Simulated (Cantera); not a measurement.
**Ignition delay**

Mixture: 13.3 % C2H4, 23.4 % O2, 63.3 % N2, at 7500 Torr, adiabatic and at constant pressure. Ignition delay is the time to a rise of 400 K.

Model: GRI-Mech 3.0 (53 species, 325 reactions), integrated in Cantera. GRI-Mech 3.0 was tuned for natural gas; its chemistry of ethylene as a main component is partial and can be far from experiment.

```
T0 (K)  delay (ms)
------  ----------
1150          2.72
1200         0.818
1250         0.246
1300        0.0829
1350        0.0317
1400        0.0139
1450       0.00725
1500       0.00449
1550       0.00311
1600       0.00233
```

| Item | Result |
|---|---|
| apparent activation energy between 1500 and 1600 K | 130 kJ/mol |
